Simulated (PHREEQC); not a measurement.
PHREEQC input (ion-association model, wateq4f.dat):

```
SOLUTION 1
  temp 70
  units mg/kgw
  pH 3.38
  pe 8.8
  Na 102
  K 10.2
  Ca 229
  Mg 45.5
  Cl 233
  S(6) 667 as SO4
  Pb 9.29
END
```

Output (species under 1e-08 mol/kgw left out):

```
Initial solution 1.

-----------------------------Solution composition------------------------------

	Elements           Molality       Moles

	Ca                5.714e-03   5.714e-03
	Cl                6.572e-03   6.572e-03
	K                 2.609e-04   2.609e-04
	Mg                1.872e-03   1.872e-03
	Na                4.437e-03   4.437e-03
	Pb                4.484e-05   4.484e-05
	S(6)              6.943e-03   6.943e-03

----------------------------Description of solution----------------------------

                                       pH  =   3.380
                                       pe  =   8.800
                        Activity of water  =   1.000
                 Ionic strength (mol/kgw)  =   2.526e-02
                       Mass of water (kg)  =   1.000e+00
                 Total alkalinity (eq/kg)  =  -8.174e-04
                       Temperature (°C)  =  70.00
                  Electrical balance (eq)  =   3.162e-04
 Percent error, 100*(Cat-|An|)/(Cat+|An|)  =   1.01
                               Iterations  =   5
                                  Total H  = 1.110133e+02
                                  Total O  = 5.553399e+01

----------------------------Distribution of species----------------------------

                                               Log       Log       Log    mole V
   Species          Molality    Activity  Molality  Activity     Gamma  cm³/mol

   H+              4.785e-04   4.169e-04    -3.320    -3.380    -0.060      0.00
   H2O             5.551e+01   9.996e-01     1.744    -0.000     0.000     18.43
Ca            5.714e-03
   Ca+2            4.263e-03   2.259e-03    -2.370    -2.646    -0.276     (0)
   CaSO4           1.442e-03   1.450e-03    -2.841    -2.839     0.003     (0)
   CaHSO4+         8.976e-06   7.600e-06    -5.047    -5.119    -0.072     (0)
Cl            6.572e-03
   Cl-             6.564e-03   5.531e-03    -2.183    -2.257    -0.074     (0)
   PbCl+           7.860e-06   6.654e-06    -5.105    -5.177    -0.072     (0)
   PbCl2           2.794e-08   2.810e-08    -7.554    -7.551     0.003     (0)
K             2.609e-04
   K+              2.531e-04   2.133e-04    -3.597    -3.671    -0.074     (0)
   KSO4-           7.758e-06   6.621e-06    -5.110    -5.179    -0.069     (0)
Mg            1.872e-03
   Mg+2            1.059e-03   5.700e-04    -2.975    -3.244    -0.269     (0)
   MgSO4           8.122e-04   8.169e-04    -3.090    -3.088     0.003     (0)
Na            4.437e-03
   Na+             4.374e-03   3.713e-03    -2.359    -2.430    -0.071     (0)
   NaSO4-          6.240e-05   5.325e-05    -4.205    -4.274    -0.069     (0)
Pb            4.484e-05
   Pb+2            2.231e-05   1.146e-05    -4.652    -4.941    -0.289     (0)
   PbSO4           1.431e-05   1.439e-05    -4.844    -4.842     0.003     (0)
   PbCl+           7.860e-06   6.654e-06    -5.105    -5.177    -0.072     (0)
   Pb(SO4)2-2      3.284e-07   1.687e-07    -6.484    -6.773    -0.289     (0)
   PbCl2           2.794e-08   2.810e-08    -7.554    -7.551     0.003     (0)
S(6)          6.943e-03
   SO4-2           4.265e-03   2.233e-03    -2.370    -2.651    -0.281     (0)
   CaSO4           1.442e-03   1.450e-03    -2.841    -2.839     0.003     (0)
   MgSO4           8.122e-04   8.169e-04    -3.090    -3.088     0.003     (0)
   HSO4-           3.299e-04   2.798e-04    -3.482    -3.553    -0.072     (0)
   NaSO4-          6.240e-05   5.325e-05    -4.205    -4.274    -0.069     (0)
   PbSO4           1.431e-05   1.439e-05    -4.844    -4.842     0.003     (0)
   CaHSO4+         8.976e-06   7.600e-06    -5.047    -5.119    -0.072     (0)
   KSO4-           7.758e-06   6.621e-06    -5.110    -5.179    -0.069     (0)
   Pb(SO4)2-2      3.284e-07   1.687e-07    -6.484    -6.773    -0.289     (0)

------------------------------Saturation indices-------------------------------

  Phase               SI** log IAP   log K(343 K,   1 atm)

  Anglesite        -0.01     -7.59   -7.58  PbSO4
  Brucite         -10.72      3.52   14.24  Mg(OH)2
  Cotunnite        -5.22     -9.46   -4.23  PbCl2
  Epsomite         -4.03     -5.90   -1.87  MgSO4:7H2O
  Gypsum           -0.60     -5.30   -4.69  CaSO4:2H2O
  H2(g)           -24.36    -27.68   -3.32  H2
  H2O(g)           -0.50     -0.00    0.50  H2O
  Halite           -6.36     -4.69    1.67  NaCl
  Larnakite        -4.87     -5.77   -0.90  PbO:PbSO4
  Litharge         -9.33      1.82   11.15  PbO
  Massicot         -9.48      1.82   11.30  PbO
  Minium          -34.00     29.82   63.81  Pb3O4
  Mirabilite       -8.22     -7.51    0.71  Na2SO4:10H2O
  O2(g)           -21.31    -24.40   -3.09  O2
  Pb(OH)2          -4.99      1.82    6.81  Pb(OH)2
  Pb2O(OH)2       -22.56      3.64   26.20  PbO:Pb(OH)2
  Pb2O3           -33.04     28.00   61.04  Pb2O3
  Pb3O2SO4        -12.36     -3.95    8.41  PbSO4:2PbO
  Pb4(OH)6SO4     -23.24     -2.14   21.10  Pb4(OH)6SO4
  Pb4O3SO4        -20.86     -2.13   18.73  PbSO4:3PbO
  PbMetal         -26.85    -22.54    4.31  Pb
  PbO:0.3H2O      -11.16      1.82   12.98  PbO:0.33H2O
  Plattnerite     -16.32     26.18   42.50  PbO2
  Portlandite     -15.71      4.11   19.82  Ca(OH)2
  Thenardite       -7.28     -7.51   -0.23  Na2SO4

**For a gas, SI = log10(fugacity). Fugacity = pressure * phi / 1 atm.
  For ideal gases, phi = 1.
```

This is a speciation only: nothing precipitates in the calculation. At this temperature some constants are extrapolated from 25 °C, and those without enthalpy data are left unchanged. Rows of some solids may be left out of the saturation table. Solids whose constants lack an enthalpy keep their 25 °C log K in the table.
